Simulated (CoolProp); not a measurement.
The fluid at 321.73 K and 1.77 MPa is throttled through a valve to 1.06 MPa with no heat exchange. The same conditions are run with several fluids, on thermodynamics alone (safety and materials aside).

The numbers come from the reference Helmholtz-energy equation of state of each fluid (c-C4F8 (RC318): Platzer 1990; R245ca: Zhou 2016; acetone: Lemmon 2006; R1233zd(E): Akasaka 2022; isobutane: Bücker 2006) in CoolProp. The equations of Platzer and Polt are older, rougher fits.

```tsv
fluid	temperature change (K)	final density (kg/m³)
c-C4F8 (RC318)	-0.0	1400
R245ca	+0.1	1330
acetone	+0.2	759
R1233zd(E)	+0.1	1210
isobutane	+0.1	521
```
